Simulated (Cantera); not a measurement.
Source: NASA polynomial tables (part measured, part estimated), evaluated in Cantera. Values are per mole of reaction as written; species without (g) are pure solids or liquids, kept so even where they would boil at 1 bar.

TiO2 + 2 N2(g) = Ti + 2 N2O(g), with ΔH° = 1107.9 kJ and ΔS° = 37.1 J/K at 300 K.

### Question
How far is the shortcut ΔG° ≈ ΔH°(300 K) − T·ΔS°(300 K) from the full temperature-dependent value at 1025, 1075, 1125, 1175, 1225, 1275, 1325, 1375, 1425, 1475, 1525 K?

### Answer
```
T (K)  shortcut (kJ)  full (kJ)  difference (kJ)  difference in log10 K     condensed phases
-----  -------------  ---------  ---------------  ---------------------  -------------------
1025          1069.9     1073.8             -3.9                   0.20  TiO2(rutile), Ti(α)
1075          1068.0     1072.2             -4.2                   0.20  TiO2(rutile), Ti(α)
1125          1066.2     1070.7             -4.5                   0.21  TiO2(rutile), Ti(α)
1175          1064.3     1069.0             -4.7                   0.21  TiO2(rutile), Ti(β)
1225          1062.4     1067.2             -4.8                   0.21  TiO2(rutile), Ti(β)
1275          1060.6     1065.5             -4.9                   0.20  TiO2(rutile), Ti(β)
1325          1058.7     1063.8             -5.0                   0.20  TiO2(rutile), Ti(β)
1375          1056.9     1062.0             -5.1                   0.20  TiO2(rutile), Ti(β)
1425          1055.0     1060.2             -5.2                   0.19  TiO2(rutile), Ti(β)
1475          1053.2     1058.5             -5.3                   0.19  TiO2(rutile), Ti(β)
1525          1051.3     1056.7             -5.4                   0.19  TiO2(rutile), Ti(β)
```
The shortcut ignores heat capacities and the phase changes listed.
